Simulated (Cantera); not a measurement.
A closed system holds: 1 mol CH3OH, 2.4 mol NH3, equilibrated at 877 °C and 65.0 bar.

These are equilibrium values from Cantera (NASA tables, ideal gas, pure condensed phases), not measurements of a reactor. The ideal-gas law is rough above about 30 bar. Rates play no part.

```json
[
 {"species": "H2", "before": "0.516", "after": "0.707"},
 {"species": "N2", "before": "0.193", "after": "0.156"},
 {"species": "CO", "before": "0.0258", "after": "0.122"},
 {"species": "CH4", "before": "0.131", "after": "0.00699"},
 {"species": "H2O", "before": "0.126", "after": "0.00717"},
 {"species": "H", "before": "6.65e-9", "after": "2.97e-5"},
 {"species": "HNC", "before": "1.63e-8", "after": "1.63e-5"},
 {"species": "HCN", "before": "4.26e-6", "after": "0.000456"},
 {"species": "C2H6", "before": "1.86e-5", "after": "5.82e-7"},
 {"species": "CO2", "before": "0.00529", "after": "0.000334"},
 {"species": "NH3", "before": "0.00258", "after": "0.000471"}
]
```
Gas species are given as mole fractions.

Task: What was changed between the two runs?
A. temperature from 877 °C to 1500 °C
B. temperature from 877 °C to 2175 °C
C. temperature from 877 °C to 1125 °C
D. NH3 from 2.4 to 0.041 mol

Result: A, temperature from 877 °C to 1500 °C
